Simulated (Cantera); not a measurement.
Input: 1 mol CCl4, 0.55 mol F2, 0.038 mol Si, held at 630 Torr.

Cantera equilibrium calculation (NASA polynomials, part measured and part estimated; ideal gas, pure solids and liquids). Candidate condensed phases: C, Si, SiC; 41 gas species. Gases not in the tables: C2F6 and larger saturated fluorocarbons, chlorinated aromatics. The numbers say what is thermodynamically allowed, not how fast it happens. All values below are at 1275 K.

Base state: Cl2 0.859, CF4 0.0856, CClF3 0.0215, SiF4 0.0168, Cl 0.01000, CCl2F2 0.00521, CCl3F 0.00105, CCl4 0.000429 (mole fractions); condensed: C(graphite).

Problem. What changes in the equilibrium state with this change: F2 from 0.55 to 0.043 mol?

Solution. 
```json
[
 {"species": "Cl2", "before": "0.859", "after": "0.970"},
 {"species": "SiF4", "before": "0.0168", "after": "0.0107"},
 {"species": "Cl", "before": "0.01000", "after": "0.0106"},
 {"species": "CF4", "before": "0.0856", "after": "8.93e-9"},
 {"species": "CClF3", "before": "0.0215", "after": "1.32e-7"},
 {"species": "SiCl4", "before": "1.05e-9", "after": "0.00820"},
 {"species": "CCl2F2", "before": "0.00521", "after": "1.90e-6"},
 {"species": "CCl3F", "before": "0.00105", "after": "2.27e-5"},
 {"species": "C(graphite), mol", "before": "0.742", "after": "0.999"}
]
```
Gases not in the tables: chlorinated aromatics.

Problem. What changes in the equilibrium state with this change: Si from 0.038 to 0.25 mol?

Solution. 
```json
[
 {"species": "Cl2", "before": "0.859", "after": "0.867"},
 {"species": "SiF4", "before": "0.0168", "after": "0.110"},
 {"species": "Cl", "before": "0.01000", "after": "0.0100"},
 {"species": "CF4", "before": "0.0856", "after": "0.00745"},
 {"species": "CClF3", "before": "0.0215", "after": "0.00345"},
 {"species": "CCl2F2", "before": "0.00521", "after": "0.00155"},
 {"species": "CCl3F", "before": "0.00105", "after": "0.000579"},
 {"species": "C(graphite), mol", "before": "0.742", "after": "0.969"}
]
```
